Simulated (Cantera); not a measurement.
A perfectly stirred reactor is fed with C2H4 : O2 : N2 = 1 : 5.17 : 19.4 (molar parts), at 7500 Torr; it is adiabatic with a 400 K inlet, and is followed from long to short residence time, starting on the burning branch (τ in s: 0.16, 0.066, 0.027, 0.011, 0.0045, 0.0019, 0.00076, 0.00031, 0.00013, 5.2e-05).

Detailed kinetics in Cantera: GRI-Mech 3.0 (53 species, 325 reactions). GRI-Mech 3.0 was tuned for natural gas; its chemistry of ethylene as a main component is partial and can be far from experiment.

Problem. Predict: blow-out, bracketed by the residence times tried; x(C2H4) at τ = 0.160 s; x(O2) at τ = 0.160 s; x(H2O2) at τ = 0.160 s; x(H2O) at τ = 0.160 s; x(O) at τ = 0.160 s; x(C2H4) at τ = 1.90 ms; x(O2) at τ = 1.90 ms; x(H2O2) at τ = 1.90 ms; x(H2O) at τ = 1.90 ms; x(O) at τ = 1.90 ms.

Solution. blow-out, bracketed by the residence times tried: burning at 0.130 ms, out at 52.0 µs
x(C2H4) at τ = 0.160 s: 1.25e-6
x(O2) at τ = 0.160 s: 0.0848
x(H2O2) at τ = 0.160 s: 9.03e-8
x(H2O) at τ = 0.160 s: 0.0780
x(O) at τ = 0.160 s: 2.27e-5
x(C2H4) at τ = 1.90 ms: 3.34e-5
x(O2) at τ = 1.90 ms: 0.0854
x(H2O2) at τ = 1.90 ms: 3.68e-7
x(H2O) at τ = 1.90 ms: 0.0774
x(O) at τ = 1.90 ms: 0.000168
